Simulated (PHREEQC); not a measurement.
Predominance of As at 25 °C: total As 9e-06 mol/kgw, Cl 0.00016, in an inert sodium salt; pH is set by adding NaOH or an inert acid, and the ionic strength runs from 0.0015 to 0.14 mol/kgw over the map. No CO2 enters from the air. The second axis is pe, inside the stability field of water, with full redox equilibrium. Only these solids could form: Arsenolite, As_native.  Each point names the form that holds most of the As.

The numbers come from PHREEQC with the ion-association model, wateq4f.dat.

Q: At pe = 16, how does the predominant form change with pH (grid from 1 to 4, step 1)?

A: H3AsO4 (aq) at pH 1 to 2; H2AsO4- at pH 3 to 4.

Q: At pe = 1, how does the predominant form change with pH (grid from 1 to 13, step 1)?

A: As_native (solid) at pH 1; H3AsO3 (aq) at pH 2 to 6; H2AsO4- at pH 7; HAsO4-2 at pH 8 to 11; AsO4-3 at pH 12 to 13.

Phases and species missing from the database can't appear, and slow reactions may keep a real system off this map.  Bromine and chlorine redox is not in the database.
